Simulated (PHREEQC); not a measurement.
PHREEQC input (ion-association model, phreeqc.dat):

```
SOLUTION 1
  temp 25
  units mmol/kgw
  pH 7 charge
  Cl 0.33
  K 0.33
END
```

Output (species under 1e-12 mol/kgw left out):

```
Initial solution 1.

-----------------------------Solution composition------------------------------

	Elements           Molality       Moles

	Cl                3.300e-04   3.300e-04
	K                 3.300e-04   3.300e-04

----------------------------Description of solution----------------------------

                                       pH  =   6.997      Charge balance
                                       pe  =   4.000
    Specific Conductance (µS/cm,  25°C)  = 48
                        Density (g/cm³)  =   0.99706
                               Volume (L)  =   1.00297
                        Activity of water  =   1.000
                 Ionic strength (mol/kgw)  =   3.301e-04
                       Mass of water (kg)  =   1.000e+00
                 Total alkalinity (eq/kg)  =  -2.499e-20
                       Temperature (°C)  =  25.00
                  Electrical balance (eq)  =   5.532e-21
 Percent error, 100*(Cat-|An|)/(Cat+|An|)  =   0.00
                               Iterations  =   3
                                  Total H  = 1.110124e+02
                                  Total O  = 5.550622e+01

----------------------------Distribution of species----------------------------

                                               Log       Log       Log    mole V
   Species          Molality    Activity  Molality  Activity     Gamma  cm³/mol

   H+              1.027e-07   1.006e-07    -6.988    -6.997    -0.009      0.00
   OH-             1.027e-07   1.006e-07    -6.988    -6.998    -0.009     -4.12
   H2O             5.551e+01   1.000e+00     1.744    -0.000     0.000     18.07
Cl            3.300e-04
   Cl-             3.300e-04   3.232e-04    -3.481    -3.491    -0.009     18.06
K             3.300e-04
   K+              3.300e-04   3.232e-04    -3.481    -3.491    -0.009      9.00

------------------------------Saturation indices-------------------------------

  Phase               SI** log IAP   log K(298 K,   1 atm)

  H2(g)           -22.04    -25.14   -3.10  H2
  H2O(g)           -1.50     -0.00    1.50  H2O
  O2(g)           -39.20    -42.09   -2.89  O2
  Sylvite          -7.88     -6.98    0.90  KCl

**For a gas, SI = log10(fugacity). Fugacity = pressure * phi / 1 atm.
  For ideal gases, phi = 1.
```

Precipitation was switched off in this run. Rows of some solids may be left out of the saturation table. The pe isn't typed and stays at its default of 4, so the indices of metals, sulfur and redox gases mean little.
